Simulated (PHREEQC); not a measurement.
PHREEQC input (ion-association model, phreeqc.dat):

```
SOLUTION 1
  temp 20
  units mol/kgw
  pH 7 charge
  F 0.0042
  Na 0.002
END
```

Output (species under 1e-10 mol/kgw left out):

```
Initial solution 1.

-----------------------------Solution composition------------------------------

	Elements           Molality       Moles

	F                 4.200e-03   4.200e-03
	Na                2.000e-03   2.000e-03

----------------------------Description of solution----------------------------

                                       pH  =   3.296      Charge balance
                                       pe  =   4.000
    Specific Conductance (µS/cm,  20°C)  = 362
                        Density (g/cm³)  =   0.99832
                               Volume (L)  =   1.00181
                        Activity of water  =   1.000
                 Ionic strength (mol/kgw)  =   2.530e-03
                       Mass of water (kg)  =   1.000e+00
                 Total alkalinity (eq/kg)  =  -2.200e-03
                       Temperature (°C)  =  20.00
                  Electrical balance (eq)  =   9.098e-15
 Percent error, 100*(Cat-|An|)/(Cat+|An|)  =   0.00
                               Iterations  =   7
                                  Total H  = 1.110146e+02
                                  Total O  = 5.550622e+01

----------------------------Distribution of species----------------------------

                                               Log       Log       Log    mole V
   Species          Molality    Activity  Molality  Activity     Gamma  cm³/mol

   H+              5.328e-04   5.063e-04    -3.273    -3.296    -0.022      0.00
   H2O             5.551e+01   9.999e-01     1.744    -0.000     0.000     18.05
F             4.200e-03
   F-              2.515e-03   2.379e-03    -2.599    -2.624    -0.024     -1.37
   HF              1.652e-03   1.653e-03    -2.782    -2.782     0.000     12.26
   HF2-            1.529e-05   1.447e-05    -4.816    -4.840    -0.024     21.83
   NaF             2.589e-06   2.590e-06    -5.587    -5.587     0.000      7.06
Na            2.000e-03
   Na+             1.997e-03   1.892e-03    -2.700    -2.723    -0.024     -1.73
   NaF             2.589e-06   2.590e-06    -5.587    -5.587     0.000      7.06

------------------------------Saturation indices-------------------------------

  Phase               SI** log IAP   log K(293 K,   1 atm)

  H2(g)           -14.63    -17.72   -3.09  H2
  H2O(g)           -1.63     -0.00    1.63  H2O
  O2(g)           -55.73    -58.58   -2.85  O2

**For a gas, SI = log10(fugacity). Fugacity = pressure * phi / 1 atm.
  For ideal gases, phi = 1.
```

This is a speciation only: nothing precipitates in the calculation. Rows of some solids may be left out of the saturation table. The pe isn't typed and stays at its default of 4, so the indices of metals, sulfur and redox gases mean little.
